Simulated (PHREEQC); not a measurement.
PHREEQC input (ion-association model, phreeqc.dat):

```
SOLUTION 1
  temp 25
  units mol/kgw
  pH 7 charge
  F 0.209
  N(-3) 0.093
  S(6) 0.00062
END
```

Output (species under 1e-08 mol/kgw left out):

```
Initial solution 1.

-----------------------------Solution composition------------------------------

	Elements           Molality       Moles

	F                 2.090e-01   2.090e-01
	N(-3)             9.300e-02   9.300e-02
	S(6)              6.200e-04   6.200e-04

----------------------------Description of solution----------------------------

                                       pH  =   2.928      Charge balance
                                       pe  =   4.000
    Specific Conductance (µS/cm,  25°C)  = 9407
                        Density (g/cm³)  =   0.99955
                               Volume (L)  =   1.00628
                        Activity of water  =   0.995
                 Ionic strength (mol/kgw)  =   9.466e-02
                       Mass of water (kg)  =   1.000e+00
                 Total alkalinity (eq/kg)  =  -1.172e-01
                       Temperature (°C)  =  25.00
                  Electrical balance (eq)  =   8.231e-15
 Percent error, 100*(Cat-|An|)/(Cat+|An|)  =   0.00
                               Iterations  =   8
                                  Total H  = 1.115017e+02
                                  Total O  = 5.550870e+01

----------------------------Distribution of species----------------------------

                                               Log       Log       Log    mole V
   Species          Molality    Activity  Molality  Activity     Gamma  cm³/mol

   H+              1.427e-03   1.181e-03    -2.846    -2.928    -0.082      0.00
   H2O             5.551e+01   9.952e-01     1.744    -0.002     0.000     18.07
F             2.090e-01
   HF              9.159e-02   9.361e-02    -1.038    -1.029     0.009     12.50
   F-              6.901e-02   5.284e-02    -1.161    -1.277    -0.116     -1.06
   HF2-            2.420e-02   1.898e-02    -1.616    -1.722    -0.106     22.32
N(-3)         9.300e-02
   NH4+            9.282e-02   6.956e-02    -1.032    -1.158    -0.125     18.17
   NH4SO4-         1.805e-04   1.416e-04    -3.743    -3.849    -0.106     38.10
   NH3             3.284e-08   3.356e-08    -7.484    -7.474     0.009     24.42
S(6)          6.200e-04
   SO4-2           4.163e-04   1.580e-04    -3.381    -3.801    -0.421     15.55
   NH4SO4-         1.805e-04   1.416e-04    -3.743    -3.849    -0.106     38.10
   HSO4-           2.314e-05   1.814e-05    -4.636    -4.741    -0.106     40.53

------------------------------Saturation indices-------------------------------

  Phase               SI** log IAP   log K(298 K,   1 atm)

  H2(g)           -13.90    -17.01   -3.10  H2
  H2O(g)           -1.50     -0.00    1.50  H2O
  NH3(g)           -9.27     -7.47    1.80  NH3
  O2(g)           -55.48    -58.37   -2.89  O2

**For a gas, SI = log10(fugacity). Fugacity = pressure * phi / 1 atm.
  For ideal gases, phi = 1.
```

No solid was allowed to form. Rows of some solids may be left out of the saturation table. The pe isn't typed and stays at its default of 4, so the indices of metals, sulfur and redox gases mean little. The printed conductance leaves out ions that have no diffusion coefficient in the database.
